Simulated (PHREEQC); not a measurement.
PHREEQC input (ion-association model, wateq4f.dat):

```
SOLUTION_MASTER_SPECIES
  Tma  Tma+  0  Tma  74.145  # tetramethylammonium, taken as a free cation
SOLUTION_SPECIES
  Tma+ = Tma+
    -log_k 0
    -gamma 4.0 0
  PO4-3 + 3H+ = H3PO4  # constants of phreeqc.dat
    -log_k 21.721
    -delta_h -10.1 kJ
SOLUTION 1
  temp 25
  units mol/kgw
  pH 7 charge
  Tma 0.25
  P 0.0018
  K 0.0054
END
```

Output (species under 1e-10 mol/kgw left out):

```
Initial solution 1.

-----------------------------Solution composition------------------------------

	Elements           Molality       Moles

	K                 5.400e-03   5.400e-03
	P                 1.800e-03   1.800e-03
	Tma               2.500e-01   2.500e-01

----------------------------Description of solution----------------------------

                                       pH  =  13.237      Charge balance
                                       pe  =   4.000
                        Activity of water  =   0.991
                 Ionic strength (mol/kgw)  =   2.607e-01
                       Mass of water (kg)  =   1.000e+00
                 Total alkalinity (eq/kg)  =   2.536e-01
                       Temperature (°C)  =  25.00
                  Electrical balance (eq)  =  -6.051e-15
 Percent error, 100*(Cat-|An|)/(Cat+|An|)  =  -0.00
                               Iterations  =  11
                                  Total H  = 1.112625e+02
                                  Total O  = 5.576346e+01

----------------------------Distribution of species----------------------------

                                               Log       Log       Log    mole V
   Species          Molality    Activity  Molality  Activity     Gamma  cm³/mol

   OH-             2.500e-01   1.714e-01    -0.602    -0.766    -0.164     (0)
   H2O             5.551e+01   9.914e-01     1.744    -0.004     0.000     18.07
K             5.400e-03
   K+              5.400e-03   3.734e-03    -2.268    -2.428    -0.160     (0)
   KHPO4-          1.195e-07   8.724e-08    -6.923    -7.059    -0.137     (0)
P             1.800e-03
   PO4-3           1.756e-03   9.327e-05    -2.756    -4.030    -1.275     (0)
   HPO4-2          4.416e-05   1.198e-05    -4.355    -4.921    -0.567     (0)
   KHPO4-          1.195e-07   8.724e-08    -6.923    -7.059    -0.137     (0)
Tma           2.500e-01
   Tma+            2.500e-01   1.746e-01    -0.602    -0.758    -0.156     (0)

------------------------------Saturation indices-------------------------------

  Phase               SI** log IAP   log K(298 K,   1 atm)

  H2(g)           -34.47    -37.62   -3.15  H2
  H2O(g)           -1.51     -0.00    1.51  H2O
  O2(g)           -14.25    -17.14   -2.89  O2

**For a gas, SI = log10(fugacity). Fugacity = pressure * phi / 1 atm.
  For ideal gases, phi = 1.
```

Precipitation was switched off in this run. (CH3)4N+ isn't in the database: it is added as a free cation with an ion size of 4 Å. H3PO4, which wateq4f.dat lacks, is added to it with the constant of phreeqc.dat. Rows of some solids may be left out of the saturation table. The pe isn't typed and stays at its default of 4, so the indices of metals, sulfur and redox gases mean little.
